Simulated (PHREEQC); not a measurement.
Consider water at 25 °C with 0.51 mol KCl, 0.012 mol K2SO4 and 0.5 mol MgCl2 per kg of water. Closed to the air; pH follows from the charge balance.

Model: Pitzer model, pitzer.dat, run in PHREEQC.

Give the saturation index SI = log(IAP/K) of Schoenite (K2Mg(SO4)2:6H2O), Leonite (K2Mg(SO4)2:4H2O), Sylvite (KCl), Carnallite (KMgCl3:6H2O), Brucite (Mg(OH)2), Hexahydrite (MgSO4:6H2O), before anything precipitates. Which could form?

Schoenite -4.42; Leonite -4.73; Sylvite -1.42; Carnallite -5.97; Brucite -5.41; Hexahydrite -2.80. All of them are undersaturated.
